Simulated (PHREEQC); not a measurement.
**Brine (model solution)**

Dissolve 71 mmol/kgw MgSO4 and 150 mmol/kgw KBr at 25 °C. Closed to the air; pH follows from the charge balance.

Computed with PHREEQC (Pitzer model, pitzer.dat).

### Question
Give the saturation index SI = log(IAP/K) of Hexahydrite (MgSO4:6H2O), Arcanite (K2SO4), Leonite (K2Mg(SO4)2:4H2O), before anything precipitates. Which could form?

### Answer
Hexahydrite -2.30; Arcanite -2.15; Leonite -3.90. All of them are undersaturated.

A positive SI says that a solid can form, not how fast.
